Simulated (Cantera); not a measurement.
A perfectly stirred reactor is fed with C2H6 : O2 : N2 = 1 : 8.14 : 30.6 (molar parts), at 5.00 bar; it is adiabatic with a 750 K inlet, and is followed from long to short residence time, starting on the burning branch (τ in s: 0.22, 0.1, 0.047, 0.022, 0.01, 0.0046, 0.0021, 0.00098, 0.00045, 0.00021, 9.7e-05, 4.5e-05, 2.1e-05).

Model: GRI-Mech 3.0 (53 species, 325 reactions), integrated in Cantera.

Predict: blow-out, bracketed by the residence times tried; x(C2H6) at τ = 0.220 s; x(O2) at τ = 0.220 s; x(N2O) at τ = 0.220 s; x(CH3) at τ = 0.220 s; x(C2H6) at τ = 2.10 ms; x(O2) at τ = 2.10 ms; x(C2H) at τ = 2.10 ms; x(N2O) at τ = 2.10 ms; x(CH3) at τ = 2.10 ms.


```
Property                                                                       Result
------------------------------------------------  -----------------------------------
blow-out, bracketed by the residence times tried  burning at 0.210 ms, out at 97.0 µs
x(C2H6) at τ = 0.220 s                                                        4.04e-7
x(O2) at τ = 0.220 s                                                            0.115
x(N2O) at τ = 0.220 s                                                         5.50e-7
x(CH3) at τ = 0.220 s                                                         1.27e-7
x(C2H6) at τ = 2.10 ms                                                        1.17e-5
x(O2) at τ = 2.10 ms                                                            0.116
x(C2H) at τ = 2.10 ms                                                         3.45e-9
x(N2O) at τ = 2.10 ms                                                         2.96e-6
x(CH3) at τ = 2.10 ms                                                         3.35e-6
```
